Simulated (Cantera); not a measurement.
Dilute partial oxidation

An isothermal, constant-pressure homogeneous reactor starts with 0.229 % C2H4, 0.209 % O2, 99.6 % N2, equivalence ratio 3.3, at 1075 K and 100000 Pa.

Cantera simulation using GRI-Mech 3.0 (53 species, 325 reactions); the numbers are that mechanism's predictions, not measurements. GRI-Mech 3.0 was tuned for natural gas; its chemistry of ethylene as a main component is partial and can be far from experiment.

```json
[
 {"t (s)": "0.000300", "x C2H4": "0.00229", "x O2": "0.00209", "x CH4": "<1e-12", "x H2O": "<1e-12", "x NO": "<1e-12", "x CH2": "<1e-12", "x C2H6": "<1e-12"},
 {"t (s)": "0.000773", "x C2H4": "0.00229", "x O2": "0.00209", "x CH4": "<1e-12", "x H2O": "<1e-12", "x NO": "<1e-12", "x CH2": "<1e-12", "x C2H6": "<1e-12"},
 {"t (s)": "0.00199", "x C2H4": "0.00229", "x O2": "0.00209", "x CH4": "<1e-12", "x H2O": "<1e-12", "x NO": "<1e-12", "x CH2": "<1e-12", "x C2H6": "<1e-12"},
 {"t (s)": "0.00514", "x C2H4": "0.00229", "x O2": "0.00209", "x CH4": "8.95e-12", "x H2O": "8.66e-11", "x NO": "<1e-12", "x CH2": "<1e-12", "x C2H6": "<1e-12"},
 {"t (s)": "0.0132", "x C2H4": "0.00215", "x O2": "0.00198", "x CH4": "1.42e-5", "x H2O": "5.46e-5", "x NO": "6.97e-11", "x CH2": "1.71e-8", "x C2H6": "1.23e-5"},
 {"t (s)": "0.0341", "x C2H4": "0.00152", "x O2": "0.00133", "x CH4": "9.85e-5", "x H2O": "0.000441", "x NO": "4.36e-10", "x CH2": "6.08e-9", "x C2H6": "5.32e-5"},
 {"t (s)": "0.0879", "x C2H4": "0.00114", "x O2": "0.000844", "x CH4": "0.000164", "x H2O": "0.000727", "x NO": "5.28e-10", "x CH2": "2.76e-9", "x C2H6": "5.09e-5"},
 {"t (s)": "0.227", "x C2H4": "0.000830", "x O2": "0.000449", "x CH4": "0.000229", "x H2O": "0.000943", "x NO": "5.14e-10", "x CH2": "1.52e-9", "x C2H6": "3.43e-5"},
 {"t (s)": "0.584", "x C2H4": "0.000591", "x O2": "0.000187", "x CH4": "0.000283", "x H2O": "0.00107", "x NO": "4.03e-10", "x CH2": "6.77e-10", "x C2H6": "1.76e-5"},
 {"t (s)": "1.51", "x C2H4": "0.000434", "x O2": "6.68e-5", "x CH4": "0.000316", "x H2O": "0.00112", "x NO": "2.60e-10", "x CH2": "1.83e-10", "x C2H6": "7.67e-6"},
 {"t (s)": "3.88", "x C2H4": "0.000331", "x O2": "2.34e-5", "x CH4": "0.000334", "x H2O": "0.00114", "x NO": "1.74e-10", "x CH2": "3.63e-11", "x C2H6": "3.17e-6"},
 {"t (s)": "10.0", "x C2H4": "0.000260", "x O2": "8.21e-6", "x CH4": "0.000343", "x H2O": "0.00114", "x NO": "1.35e-10", "x CH2": "6.64e-12", "x C2H6": "1.36e-6"}
]
```
x: mole fraction; the columns are a selection and need not sum to one.

Equilibrium at this temperature and pressure: C2H4 3.73e-7, O2 <1e-12, CH4 0.000127, H2O 1.33e-8, NO <1e-12, CH2 <1e-12, C2H6 1.25e-9 (gas phase only).
